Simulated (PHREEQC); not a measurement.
Part of a PHREEQC output (ion-association model, phreeqc.dat) (species under 1e-09 mol/kgw left out):

```
Initial solution 1.

-----------------------------Solution composition------------------------------

	Elements           Molality       Moles

	Cl                2.098e-02   2.098e-02
	Cu(2)             7.300e-02   7.300e-02
	N(5)              1.460e-01   1.460e-01
	Na                9.800e-04   9.800e-04

----------------------------Description of solution----------------------------

                                       pH  =   1.801      Charge balance
                                       pe  =   4.000
    Specific Conductance (µS/cm,  25°C)  = 19469
                        Density (g/cm³)  =   1.00857
                               Volume (L)  =   1.00586
                        Activity of water  =   0.996
                 Ionic strength (mol/kgw)  =   2.376e-01
                       Mass of water (kg)  =   1.000e+00
                 Total alkalinity (eq/kg)  =  -2.000e-02
                       Temperature (°C)  =  25.00
                  Electrical balance (eq)  =   2.050e-11
 Percent error, 100*(Cat-|An|)/(Cat+|An|)  =   0.00
                               Iterations  =   7
                                  Total H  = 1.110324e+02
                                  Total O  = 5.594422e+01

----------------------------Distribution of species----------------------------

                                               Log       Log       Log    mole V
   Species          Molality    Activity  Molality  Activity     Gamma  cm³/mol

   H+              2.000e-02   1.582e-02    -1.699    -1.801    -0.102      0.00
   H2O             5.551e+01   9.956e-01     1.744    -0.002     0.000     18.07
Cl            2.098e-02
   Cl-             1.978e-02   1.390e-02    -1.704    -1.857    -0.153     18.49
   CuCl+           1.185e-03   8.358e-04    -2.926    -3.078    -0.152      1.20
   CuCl2           5.909e-06   6.241e-06    -5.229    -5.205     0.024     31.02
Cu(2)         7.300e-02
   Cu+2            7.181e-02   2.234e-02    -1.144    -1.651    -0.507    -25.70
   CuCl+           1.185e-03   8.358e-04    -2.926    -3.078    -0.152      1.20
   CuCl2           5.909e-06   6.241e-06    -5.229    -5.205     0.024     31.02
   CuOH+           1.993e-08   1.406e-08    -7.701    -7.852    -0.152     (0)
N(5)          1.460e-01
   NO3-            1.460e-01   9.918e-02    -0.836    -1.004    -0.168     29.94
Na            9.800e-04
   Na+             9.800e-04   7.250e-04    -3.009    -3.140    -0.131     -0.88

------------------------------Saturation indices-------------------------------

  Phase               SI** log IAP   log K(298 K,   1 atm)

  H2(g)           -11.65    -14.75   -3.10  H2
  H2O(g)           -1.50     -0.00    1.50  H2O
  Halite           -6.57     -5.00    1.57  NaCl
  O2(g)           -59.99    -62.88   -2.89  O2

**For a gas, SI = log10(fugacity). Fugacity = pressure * phi / 1 atm.
  For ideal gases, phi = 1.
```

Problem. What share of the Cu does its main species hold, and what mean charge does dissolved Cu carry?

Solution. Cu+2 holds 98 % of the Cu; over all its species the charge per Cu is 1.98.

Precipitation was switched off in this run. Species that the database lacks are ignored. Rows of some solids may be left out of the saturation table. The pe isn't typed and stays at its default of 4, so the indices of metals, sulfur and redox gases mean little.
